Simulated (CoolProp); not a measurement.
Saturated liquid density (kg/m³) of CF3OCH3 (HFE-143m): the reference equation beside estimates from Tc = 377.9 K, pc = 3645 kPa, ω = 0.289. Rackett uses Z = 0.29056 − 0.08775 ω.

The numbers come from the reference Helmholtz-energy equation of state, Akasaka 2012 in CoolProp.

```csv
T (K),reference,Rackett,van der Waals,Redlich-Kwong,Soave-Redlich-Kwong,Peng-Robinson
286.8,1129,1059,626.3,(withheld),943.0,(withheld)
291.8,1113,1044,617.5,880.1,927.5,1052
296.8,1096,(withheld),608.5,863.8,911.4,(withheld)
301.8,1080,1013,(withheld),847.0,894.5,1015
306.8,1062,997.0,589.4,829.5,876.9,995.3
311.8,1044,(withheld),579.4,811.4,858.4,974.4
316.9,1025,(withheld),568.7,792.1,838.6,952.0
321.9,1005,944.3,557.7,772.4,(withheld),928.7
```

Q: Some entries are withheld; supply them.

A: 
- 286.8, Redlich-Kwong: 895.8
- 286.8, Peng-Robinson: 1069
- 296.8, Rackett: 1029
- 296.8, Peng-Robinson: 1034
- 301.8, van der Waals: 599.1
- 311.8, Rackett: 980.2
- 316.9, Rackett: 962.5
- 321.9, Soave-Redlich-Kwong: 818.2

Absolute difference from the reference over all 8 rows, mean and median: Rackett 6.1 and 6.1 %, van der Waals 44.5 and 44.5 %, Redlich-Kwong 21.8 and 21.7 %, Soave-Redlich-Kwong 17.4 and 17.3 %, Peng-Robinson 6.3 and 6.1 %.
